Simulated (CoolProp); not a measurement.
A single-stage vapour-compression cycle with diethyl ether: evaporating at 310.15 K (dew point), condensing at 378.15 K (bubble point), superheat 10 K, subcooling 0 K, compressor efficiency 0.65, no pressure losses. Each further row changes one setting.

Model: reference Helmholtz-energy equation of state, Thol 2014, in CoolProp.

```
case                              cooling COP  pressure ratio  discharge temperature (K)  refrigerating effect (kJ/kg)  volumetric capacity (kJ/m³)
--------------------------------  -----------  --------------  -------------------------  ----------------------------  ---------------------------
as stated                                2.01            6.61                      386.3                           202                          651
evaporating temperature 315.15 K         2.28            5.57                      385.9                           210                          794
condensing temperature 373.15 K          2.27            5.90                      382.1                           215                          694
subcooling 5 K                           2.14            6.61                      386.3                           215                          694
superheat 20 K                           2.09            6.61                      396.6                           220                          683
compressor efficiency 0.55               1.70            6.61                      394.7                           202                          651
```
